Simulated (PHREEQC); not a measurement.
**Metal-bearing waste water**

Solution (20 °C): 0.077 mol ZnSO4, 0.65 mol ZnCl2 and 0.00062 mol Na2SO4 per kg of water. Closed to the air; pH follows from the charge balance.

The numbers come from PHREEQC with the ion-association model, wateq4f.dat.

Question: Give the saturation index SI = log(IAP/K) of Zn(OH)2-e (Zn(OH)2), Goslarite (ZnSO4:7H2O), before anything precipitates. Which could form?

Answer: Zn(OH)2-e -3.33; Goslarite -1.63. All of them are undersaturated. (pH 4.64.)

The ionic strength is past about 0.7 mol/kgw, beyond the range of this activity model, so the values are rough.

A positive SI says that a solid can form, not how fast.
